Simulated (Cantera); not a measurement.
Input (Python, Cantera):

```python
import numpy as np
import cantera as ct

gas = ct.Solution("gri30.yaml")
gas.TPX = 700, 13332, {'C2H6': 1, 'O2': 2.69, 'N2': 11.6}
flame = ct.FreeFlame(gas, width=0.16)
flame.set_refine_criteria(ratio=3, slope=0.08, curve=0.16)
flame.transport_model = "mixture-averaged"
flame.solve(loglevel=0, auto=True)
flame.transport_model = "multicomponent"
flame.soret_enabled = True
flame.solve(loglevel=0, refine_grid=True)
z, T = flame.grid, flame.T
thick = (T[-1] - T[0]) / np.gradient(T, z).max()
show = ['C2H6', 'O2', 'CH4', 'H2', 'CO2', 'CO']
print(f"laminar burning velocity  {flame.velocity[0] * 100:.3f} cm/s")
print(f"burnt temperature         {T[-1]:.1f} K")
print(f"thermal thickness         {thick * 1e3:.4f} mm")
print(f"grid points               {len(z)}")
z0 = z[flame.heat_release_rate.argmax()]
print(f"{'z/mm':>9s}{'T/K':>9s}{'u/(m/s)':>9s}" + "".join(f"{s:>11s}" for s in show))
rows = []
for k in (-3, -2, -1.5, -1, -0.5, -0.25, 0, 0.25, 0.5, 1, 2, 4, 8):
    zz = z0 + k * thick
    rows.append([k * thick, np.interp(zz, z, T), np.interp(zz, z, flame.velocity),
                 *(np.interp(zz, z, flame.X[gas.species_index(s)]) for s in show)])
    print(f"{rows[-1][0] * 1e3:9.3f}{rows[-1][1]:9.1f}{rows[-1][2]:9.3f}" + "".join(f"{x:11.3e}" for x in rows[-1][3:]))
```

It prints:

```
laminar burning velocity  177.496 cm/s
burnt temperature         2239.1 K
thermal thickness         2.0210 mm
grid points               164
     z/mm      T/K  u/(m/s)       C2H6         O2        CH4         H2        CO2         CO
   -6.063    700.1    1.778  6.530e-02  1.756e-01  9.678e-07  1.648e-03  1.475e-07  4.842e-06
   -4.042    701.8    1.787  6.511e-02  1.750e-01  1.112e-05  4.674e-03  2.801e-06  6.461e-05
   -3.032    708.7    1.812  6.482e-02  1.737e-01  5.091e-05  8.260e-03  1.939e-05  3.332e-04
   -2.021    763.4    1.971  6.299e-02  1.679e-01  3.400e-04  1.547e-02  2.408e-04  2.646e-03
   -1.011   1116.8    2.977  4.317e-02  1.326e-01  2.292e-03  3.046e-02  3.130e-03  2.180e-02
   -0.505   1478.8    4.065  1.632e-02  9.177e-02  3.838e-03  4.018e-02  8.231e-03  4.803e-02
    0.000   1814.9    5.106  1.067e-03  4.842e-02  2.394e-03  4.380e-02  1.642e-02  7.608e-02
    0.505   1979.3    5.603  7.297e-06  2.212e-02  4.612e-04  3.953e-02  2.576e-02  8.535e-02
    1.011   2024.9    5.728  1.320e-08  1.094e-02  4.658e-05  3.554e-02  3.412e-02  8.173e-02
    2.021   2042.7    5.757  2.461e-13  5.176e-03  3.601e-07  3.426e-02  4.424e-02  7.320e-02
    4.042   2052.6    5.769 -1.455e-16  3.928e-03  9.607e-11  3.536e-02  5.012e-02  6.794e-02
    8.084   2062.9    5.792  1.459e-17  3.626e-03  1.678e-14  3.563e-02  5.133e-02  6.691e-02
   16.168   2079.2    5.830  1.526e-18  3.301e-03  3.285e-16  3.546e-02  5.154e-02  6.685e-02
```

Detailed kinetics in Cantera: GRI-Mech 3.0 (53 species, 325 reactions). Burning velocities carry a grid error of a few per cent, more on coarse grids.
